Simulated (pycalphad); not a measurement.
**Effect of Zr content in Si-Zr**

CALPHAD calculation (pycalphad, COST 507 light-alloy database (1999)), 1 atm. The database dates from 1999; later assessments differ in places, in temperatures and in the compounds included. Phase fractions are per mole of atoms.

| alloy | liquidus (K) | first solid | solidus (K) | phases at 900 K |
|---|---|---|---|---|
| Si-34.36Zr (wt.%) | 1834 | SI2ZR | 1635 | DIAMOND_A4 0.58, SI2ZR 0.42 |
| Si-55.51Zr (wt.%) | 2218 | SIZR | 1635 | SI2ZR 0.83, DIAMOND_A4 0.17 |
| Si-80.2Zr (wt.%) | 2528 | SI4ZR5 | 2477 | SI4ZR5 0.99, SIZR 0.01 |

Database names, with the compositions (at.%) that they take in these runs: SI2ZR: Si 67 Zr 33; SIZR: Si 50 Zr 50; SI4ZR5: Zr 56 Si 44. DIAMOND_A4 is diamond (Si).
